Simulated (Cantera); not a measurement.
Cantera with NASA thermochemical tables; ideal gases at 1 bar, condensed phases pure. Values are per mole of reaction as written; species without (g) are pure solids or liquids, kept so even where they would boil at 1 bar.

3 Sr + O₃(g) + 3 H₂O(g) = 3 Sr(OH)₂, with ΔH° = -2323.0 kJ and ΔS° = -679.3 J/K at 300 K.

Question: How far is the shortcut ΔG° ≈ ΔH°(300 K) − T·ΔS°(300 K) from the full temperature-dependent value at 700, 850, 1000, 1150, 1300, 1450, 1600, 1750, 1900, 2050, 2200 K?

Answer: 
```csv
T (K),shortcut (kJ),full (kJ),difference (kJ),difference in log10 K,condensed phases
700,-1847.5,-1855.2,7.7,-0.57,"Sr(s), Sr(OH)₂(s)"
850,-1745.6,-1768.3,22.6,-1.39,"Sr(s), Sr(OH)₂(l)"
1000,-1643.8,-1693.0,49.2,-2.57,"Sr(s), Sr(OH)₂(l)"
1150,-1541.9,-1619.6,77.7,-3.53,"Sr(l), Sr(OH)₂(l)"
1300,-1440.0,-1548.8,108.8,-4.37,"Sr(l), Sr(OH)₂(l)"
1450,-1338.1,-1480.9,142.8,-5.14,"Sr(l), Sr(OH)₂(l)"
1600,-1236.2,-1415.6,179.4,-5.86,"Sr(l), Sr(OH)₂(l)"
1750,-1134.3,-1352.5,218.2,-6.51,"Sr(l), Sr(OH)₂(l)"
1900,-1032.4,-1291.3,258.9,-7.12,"Sr(l), Sr(OH)₂(l)"
2050,-930.5,-1231.8,301.3,-7.68,"Sr(l), Sr(OH)₂(l)"
2200,-828.6,-1173.8,345.2,-8.20,"Sr(l), Sr(OH)₂(l)"
```
The shortcut ignores heat capacities and the phase changes listed.
